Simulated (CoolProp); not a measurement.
The fluid at 293.15 K and 1.03 MPa flows at 8.7 m/s in a round tube of 20 mm bore and 15 µm roughness, fully developed (64/Re and Nu = 3.66 if laminar; Colebrook and Gnielinski if turbulent). The same conditions are run with several fluids, on thermodynamics alone (safety and materials aside).

Computed with CoolProp (reference Helmholtz-energy equation of state of each fluid (R1234yf: Lemmon 2022; n-pentane: Thol 2019; ethylbenzene: Zhou 2012; n-heptane: Span 2003; R245fa: Akasaka 2015)).

### Question
Rank R1234yf, n-pentane, ethylbenzene, n-heptane, R245fa by Reynolds number, highest first.

### Answer
R1234yf (1240000), n-pentane (570000), R245fa (556000), n-heptane (286000), ethylbenzene (231000)

```
fluid         Darcy friction factor  pressure drop (Pa/m)  heat-transfer coefficient (W/(m² K))  mass flow (kg/h)
------------  ---------------------  --------------------  ------------------------------------  ----------------
R1234yf                      0.0186                 39200                                 17700             10900
n-pentane                    0.0190                 22500                                 15600              6170
ethylbenzene                 0.0198                 32500                                 10600              8540
n-heptane                    0.0195                 25300                                 11600              6740
R245fa                       0.0190                 48700                                 15200             13300
```

Transport values come from each fluid's own correlations; those of R1234yf, n-pentane, ethylbenzene, R245fa are estimates that may be off by 10 % or more.
